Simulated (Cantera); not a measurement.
Cantera with NASA thermochemical tables; ideal gases at 1 bar, condensed phases pure. Values are per mole of reaction as written; species without (g) are pure solids or liquids, kept so even where they would boil at 1 bar.

2 NO2(g) + 4 B = 2 B2O2(g) + N2(g)

```tsv
T (K)	ΔH° (kJ)	ΔS° (J/K)	ΔG° (kJ)	log10 K
300	(withheld)	(withheld)	(withheld)	(withheld)
498	-978.0	179.9	-1067.6	111.98
598	-978.3	179.4	-1085.6	94.82
698	-979.2	178.1	-1103.5	82.58
798	-980.4	176.4	-1121.2	73.39
898	-981.9	174.7	-1138.8	66.24
998	(withheld)	(withheld)	(withheld)	(withheld)
1098	-985.4	171.2	-1173.3	55.82
1198	-987.3	169.5	-1190.4	51.90
1298	(withheld)	(withheld)	(withheld)	(withheld)
```

Q: Complete the blanks.

A: 
- 300, ΔH° (kJ): -980.4
- 300, ΔS° (J/K): 173.3
- 300, ΔG° (kJ): -1032.4
- 300, log10 K: 179.75
- 998, ΔH° (kJ): -983.5
- 998, ΔS° (J/K): 173.0
- 998, ΔG° (kJ): -1156.1
- 998, log10 K: 60.51
- 1298, ΔH° (kJ): -989.4
- 1298, ΔS° (J/K): 167.9
- 1298, ΔG° (kJ): -1207.2
- 1298, log10 K: 48.58
